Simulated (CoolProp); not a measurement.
The fluid at 298.15 K and 0.288 MPa expands adiabatically to 0.0197 MPa with isentropic efficiency 0.8. The same conditions are run with several fluids, on thermodynamics alone (safety and materials aside).

Computed with CoolProp (reference Helmholtz-energy equation of state of each fluid (isobutane: Bücker 2006; R1123: Akasaka 2020; ethylene: Smukala 2000; methane: Setzmann 1991; R152A: Outcalt 1996)).

**Question.** Rank isobutane, R1123, ethylene, methane, R152A by work (kJ/kg), highest first.

**Answer.** methane (243), ethylene (142), isobutane (77.4), R152A (65.0), R1123 (53.6)

```json
[
 {"fluid": "isobutane", "final temperature (K)": "241.2", "final density (kg/m³)": "0.577"},
 {"fluid": "R1123", "final temperature (K)": "225.2", "final density (kg/m³)": "0.868"},
 {"fluid": "ethylene", "final temperature (K)": "191.6", "final density (kg/m³)": "0.348"},
 {"fluid": "methane", "final temperature (K)": "183.3", "final density (kg/m³)": "0.208"},
 {"fluid": "R152A", "final temperature (K)": "220.6", "final density (kg/m³)": "0.719"}
]
```
